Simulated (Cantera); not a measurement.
Feed: 1 mol SiO₂, 180 mol H₂, a varied amount of N₂, held at 75.0 Torr.

Cantera equilibrium calculation (NASA polynomials, part measured and part estimated; ideal gas, pure solids and liquids). Candidate condensed phases: H₂O, Si, SiO₂, Si₂N₂O, Si₃N₄; 35 gas species. N₂ is the only nitrogen source here; it is nearly inert below about 1500 K, so the nitride shown seldom forms there in practice. Mutual solubility and eutectic melting of coexisting phases are not modelled. The tables hold silica as quartz up to 1696 K and as liquid above; real silica turns to tridymite and cristobalite and melts near 1996 K. The numbers say what is thermodynamically allowed, not how fast it happens.

Task: What condenses at these points (T in K, n(N₂) in mol): (1523, 93); (1223, 20); (1898, 0.91); (1673, 4.3); (1748, 93); (1598, 93)?

Result: 
```csv
T (K),n(N₂) in mol,condensed phases,Si condensed (%)
1523,93,SiO₂ + Si₂N₂O,96.6
1223,20,SiO₂ + Si₂N₂O,100.0
1898,0.91,gas only,0.0
1673,4.3,SiO₂,77.7
1748,93,SiO₂,38.5
1598,93,SiO₂,89.1
```
